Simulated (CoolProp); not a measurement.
The fluid at 244.82 K and 1.51 MPa flows at 0.068 m/s in a round tube of 25 mm bore and 0.25 µm roughness, fully developed (64/Re and Nu = 3.66 if laminar; Colebrook and Gnielinski if turbulent). The same conditions are run with several fluids, on thermodynamics alone (safety and materials aside).

Computed with CoolProp (reference Helmholtz-energy equation of state of each fluid (R1234ze(E): Thol 2016; R410A: Lemmon 2003; R507A: Lemmon 2003; toluene: Lemmon 2006)). Blends and air are pseudo-pure fits.

Question: Rank R1234ze(E), R410A, R507A, toluene by Reynolds number, highest first.

Answer: R410A (9200), R507A (7710), R1234ze(E) (5880), toluene (1230)

| fluid | Darcy friction factor | pressure drop (Pa/m) | heat-transfer coefficient (W/(m² K)) | mass flow (kg/h) |
|---|---|---|---|---|
| R1234ze(E) | 0.0357 | 4.37 | 158 | 159 |
| R410A | 0.0316 | 3.73 | 243 | 154 |
| R507A | 0.0331 | 3.87 | 173 | 152 |
| toluene | 0.0521 | 4.40 | 21.2 | 110 |

Transport values come from each fluid's own correlations; those of R1234ze(E) are estimates that may be off by 10 % or more.
